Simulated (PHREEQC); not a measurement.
# Acid mine or pickling water: an equilibrium model

Model water analysis in mg/kgw, 20 °C, pH 2.36, pe 10.7:

```json
[
 {"constituent": "Na", "mg/kgw": "2060"},
 {"constituent": "K", "mg/kgw": "133"},
 {"constituent": "Ca", "mg/kgw": "143"},
 {"constituent": "Mg", "mg/kgw": "170"},
 {"constituent": "Cl", "mg/kgw": "378"},
 {"constituent": "S(6) as SO4", "mg/kgw": "5740"},
 {"constituent": "Sr", "mg/kgw": "8.51"}
]
```

Valence states are taken as typed.

Model: ion-association model, wateq4f.dat, run in PHREEQC.

Q: Give the saturation index SI = log(IAP/K) of Halite (NaCl), Celestite (SrSO4), Epsomite (MgSO4:7H2O), before anything precipitates. Which could form?

A: Halite -4.87; Celestite +0.02; Epsomite -2.59. Supersaturated: Celestite. (pH 2.36.)
